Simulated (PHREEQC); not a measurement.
Part of a PHREEQC output (ion-association model, phreeqc.dat) (species under 1e-09 mol/kgw left out):

```
Initial solution 1.

-----------------------------Solution composition------------------------------

	Elements           Molality       Moles

	C(4)              1.401e-02   1.401e-02  Equilibrium with CO2(g)
	Cl                4.040e-02   4.040e-02
	Li                3.900e-02   3.900e-02
	Na                1.900e-03   1.900e-03
	S(6)              2.500e-04   2.500e-04

----------------------------Description of solution----------------------------

                                       pH  =   4.083      Charge balance
                                       pe  =   4.000
    Specific Conductance (µS/cm,  71°C)  = 9238
                        Density (g/cm³)  =   0.97841
                               Volume (L)  =   1.02451
                        Activity of water  =   0.998
                 Ionic strength (mol/kgw)  =   4.121e-02
                       Mass of water (kg)  =   1.000e+00
                 Total alkalinity (eq/kg)  =  -2.341e-13
                       Total CO2 (mol/kg)  =   1.401e-02
                       Temperature (°C)  =  71.00
                  Electrical balance (eq)  =   3.333e-13
 Percent error, 100*(Cat-|An|)/(Cat+|An|)  =   0.00
                               Iterations  =   5
                                  Total H  = 1.110126e+02
                                  Total O  = 5.553534e+01

----------------------------Distribution of species----------------------------

                                               Log       Log       Log    mole V
   Species          Molality    Activity  Molality  Activity     Gamma  cm³/mol

   H+              9.709e-05   8.257e-05    -4.013    -4.083    -0.070      0.00
   OH-             2.533e-09   2.051e-09    -8.596    -8.688    -0.092     -3.98
   H2O             5.551e+01   9.984e-01     1.744    -0.001     0.000     18.44
C(4)          1.401e-02
   CO2             1.389e-02   1.402e-02    -1.857    -1.853     0.004     36.83
   HCO3-           1.003e-04   8.284e-05    -3.999    -4.082    -0.083     26.01
   (CO2)2          1.151e-05   1.162e-05    -4.939    -4.935     0.004     73.66
   NaHCO3          5.743e-08   5.798e-08    -7.241    -7.237     0.004      1.80
Cl            4.040e-02
   Cl-             4.040e-02   3.282e-02    -1.394    -1.484    -0.090     17.97
Li            3.900e-02
   Li+             3.898e-02   3.238e-02    -1.409    -1.490    -0.081     -2.19
   LiSO4-          1.786e-05   1.470e-05    -4.748    -4.833    -0.085     (0)
Na            1.900e-03
   Na+             1.899e-03   1.560e-03    -2.722    -2.807    -0.085      0.17
   NaSO4-          1.267e-06   1.047e-06    -5.897    -5.980    -0.083     11.97
   NaHCO3          5.743e-08   5.798e-08    -7.241    -7.237     0.004      1.80
S(6)          2.500e-04
   SO4-2           2.276e-04   1.040e-04    -3.643    -3.983    -0.340     16.57
   LiSO4-          1.786e-05   1.470e-05    -4.748    -4.833    -0.085     (0)
   HSO4-           3.246e-06   2.654e-06    -5.489    -5.576    -0.087     41.61
   NaSO4-          1.267e-06   1.047e-06    -5.897    -5.980    -0.083     11.97

------------------------------Saturation indices-------------------------------

  Phase               SI** log IAP   log K(344 K,   1 atm)

  CO2(g)           -0.00     -1.85   -1.85  CO2	 Pressure   1.0 atm, phi 0.996
  H2(g)           -16.35    -19.49   -3.14  H2
  H2O(g)           -0.50     -0.00    0.50  H2O
  Halite           -5.89     -4.29    1.60  NaCl
  O2(g)           -37.45    -40.54   -3.09  O2

**For a gas, SI = log10(fugacity). Fugacity = pressure * phi / 1 atm.
  For ideal gases, phi = 1.
```

Question: What share of the S does its main species hold, and what mean charge does dissolved S carry?

Answer: SO4-2 holds 91 % of the S; over all its species the charge per S is -1.91.

No solid was allowed to form. Away from 25 °C the constants follow the database's enthalpies or fits; those with neither stay at their 25 °C values. Rows of some solids may be left out of the saturation table. The pe isn't typed and stays at its default of 4, so the indices of metals, sulfur and redox gases mean little. Solids whose constants lack an enthalpy keep their 25 °C log K in the table.
